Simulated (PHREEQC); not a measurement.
PHREEQC input (ion-association model, wateq4f.dat):

```
SOLUTION 1
  temp 25
  units mol/kgw
  pH 7 charge
  F 0.354
  Na 0.014
  Cl 0.015
END
```

Output (species under 1e-08 mol/kgw left out):

```
Initial solution 1.

-----------------------------Solution composition------------------------------

	Elements           Molality       Moles

	Cl                1.500e-02   1.500e-02
	F                 3.540e-01   3.540e-01
	Na                1.400e-02   1.400e-02

----------------------------Description of solution----------------------------

                                       pH  =   1.833      Charge balance
                                       pe  =   4.000
                        Activity of water  =   0.995
                 Ionic strength (mol/kgw)  =   3.076e-02
                       Mass of water (kg)  =   1.000e+00
                 Total alkalinity (eq/kg)  =  -3.550e-01
                       Temperature (°C)  =  25.00
                  Electrical balance (eq)  =  -1.587e-10
 Percent error, 100*(Cat-|An|)/(Cat+|An|)  =  -0.00
                               Iterations  =   9
                                  Total H  = 1.113674e+02
                                  Total O  = 5.550622e+01

----------------------------Distribution of species----------------------------

                                               Log       Log       Log    mole V
   Species          Molality    Activity  Molality  Activity     Gamma  cm³/mol

   H+              1.681e-02   1.468e-02    -1.774    -1.833    -0.059      0.00
   H2O             5.551e+01   9.947e-01     1.744    -0.002     0.000     18.07
Cl            1.500e-02
   Cl-             1.500e-02   1.265e-02    -1.824    -1.898    -0.074     (0)
F             3.540e-01
   HF              1.736e-01   1.749e-01    -0.760    -0.757     0.003     (0)
   H2F2            7.912e-02   7.968e-02    -1.102    -1.099     0.003     (0)
   F-              9.429e-03   7.944e-03    -2.026    -2.100    -0.074     (0)
   HF2-            6.326e-03   5.330e-03    -2.199    -2.273    -0.074     (0)
   NaF             5.383e-05   5.421e-05    -4.269    -4.266     0.003     (0)
Na            1.400e-02
   Na+             1.395e-02   1.186e-02    -1.856    -1.926    -0.070     (0)
   NaF             5.383e-05   5.421e-05    -4.269    -4.266     0.003     (0)

------------------------------Saturation indices-------------------------------

  Phase               SI** log IAP   log K(298 K,   1 atm)

  H2(g)           -11.67    -14.82   -3.15  H2
  H2O(g)           -1.51     -0.00    1.51  H2O
  Halite           -5.41     -3.82    1.58  NaCl
  O2(g)           -59.86    -62.75   -2.89  O2

**For a gas, SI = log10(fugacity). Fugacity = pressure * phi / 1 atm.
  For ideal gases, phi = 1.
```

Precipitation was switched off in this run. Complexes and solids missing from the database can't appear. wateq4f.dat counts part of the HF as a dimer, H2F2, which phreeqc.dat doesn't know; its constant is uncertain. Rows of some solids may be left out of the saturation table. The pe isn't typed and stays at its default of 4, so the indices of metals, sulfur and redox gases mean little.
